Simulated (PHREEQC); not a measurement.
Dissolve 4.5 mmol/kgw HF, 0.62 mmol/kgw H2SiF6, 130 mmol/kgw H3BO3 and 29 mmol/kgw HCl at 59 °C. Closed to the air; pH follows from the charge balance.

The numbers come from PHREEQC with the ion-association model, wateq4f.dat.

Question: Give the saturation index SI = log(IAP/K) of SiO2(a) (SiO2), Quartz (SiO2), before anything precipitates. Which could form?

Answer: SiO2(a) -0.74; Quartz +0.33. Supersaturated: Quartz. (pH 1.58.)

At this temperature some constants are extrapolated from 25 °C, and those without enthalpy data are left unchanged. SiF6-2 is the database's only silicon fluoride. Real BF4- forms and hydrolyses slowly; the run takes it at equilibrium.
